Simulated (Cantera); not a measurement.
Standard-state values (1 bar) from the NASA 1993 polynomials, evaluated with Cantera. Values are per mole of reaction as written; species without (g) are pure solids or liquids, kept so even where they would boil at 1 bar.

### Question
Between 1450 and 2500 K, where is each reaction favourable under standard conditions?
- 3 H2(g) + 2 Zr + 2 NO2(g) → 2 NH3(g) + 2 ZrO2(g)

### Answer
- 3 H2(g) + 2 Zr + 2 NO2(g) → 2 NH3(g) + 2 ZrO2(g): ΔG° is -660 kJ at 1450 K and -557 kJ at 2500 K; it stays negative (K > 1). ΔH° is -855 kJ and ΔS° -119 J/K at 2500 K.
